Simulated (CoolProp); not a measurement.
R1234ze(Z) at 298.15 K and 0.0818 MPa is throttled through a valve to 0.0431 MPa with no heat exchange. Each further row changes one setting.

The numbers come from the reference Helmholtz-energy equation of state, Akasaka 2019 in CoolProp.

| case | temperature change (K) | final density (kg/m³) |
|---|---|---|
| as stated | -1.6 | 2.03 |
| outlet pressure 0.0129 MPa | -2.8 | 0.602 |
| outlet pressure 0.056 MPa | -1.0 | 2.64 |
